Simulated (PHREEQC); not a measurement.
Solution (25 °C): 0.0097 mol NaAsO2 and 0.00026 mol ZnSO4 per kg of water. Closed to the air; pH follows from the charge balance.

Equilibrium calculation in PHREEQC: ion-association model, wateq4f.dat.

```tsv
quantity	before	after
pH	10.21	10.35
ionic strength (mol/kgw)	0.00995	0.00982
```

Problem. Which change was made?
(A) NaAsO2 left out
(B) ZnSO4 left out
(C) ZnSO4 from 0.00026 to 0.00013 mol/kgw
(D) NaAsO2 replaced by Na3PO4 at the same molality

Solution. C, ZnSO4 from 0.00026 to 0.00013 mol/kgw

No solid was allowed to form. Some of these states are supersaturated (in Zn(OH)2-e, Zn(OH)2-a, for instance).
